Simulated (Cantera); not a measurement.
Cantera with NASA thermochemical tables; ideal gases at 1 bar, condensed phases pure. Values are per mole of reaction as written; species without (g) are pure solids or liquids, kept so even where they would boil at 1 bar.

2 CaO + 2 H(g) → 2 Ca + H₂O₂(g), with ΔH° = 697.8 kJ and ΔS° = 13.5 J/K at 300 K.

Q: How far is the shortcut ΔG° ≈ ΔH°(300 K) − T·ΔS°(300 K) from the full temperature-dependent value at 1173, 1248, 1323, 1398, 1473, 1548, 1623 K?

A: 
```tsv
T (K)	shortcut (kJ)	full (kJ)	difference (kJ)	difference in log10 K	condensed phases
1173	682.0	702.2	-20.2	0.90	CaO(s), Ca(l)
1248	681.0	702.7	-21.7	0.91	CaO(s), Ca(l)
1323	680.0	703.3	-23.3	0.92	CaO(s), Ca(l)
1398	679.0	703.9	-25.0	0.93	CaO(s), Ca(l)
1473	678.0	704.6	-26.6	0.94	CaO(s), Ca(l)
1548	677.0	705.3	-28.3	0.96	CaO(s), Ca(l)
1623	676.0	706.0	-30.1	0.97	CaO(s), Ca(l)
```
The shortcut ignores heat capacities and the phase changes listed.
